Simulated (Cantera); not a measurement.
Standard-state values (1 bar) from the NASA 1993 polynomials, evaluated with Cantera. Values are per mole of reaction as written; species without (g) are pure solids or liquids, kept so even where they would boil at 1 bar.

**Question.** Between 950 and 2550 K, where is each reaction favourable under standard conditions?
- O₂(g) + 2 SrF₂ = 2 F₂(g) + 2 SrO

**Answer.** 
- O₂(g) + 2 SrF₂ = 2 F₂(g) + 2 SrO: ΔG° is 1118 kJ at 950 K and 990 kJ at 2550 K; it stays positive (K < 1). ΔH° is 1098 kJ and ΔS° 42 J/K at 2550 K.
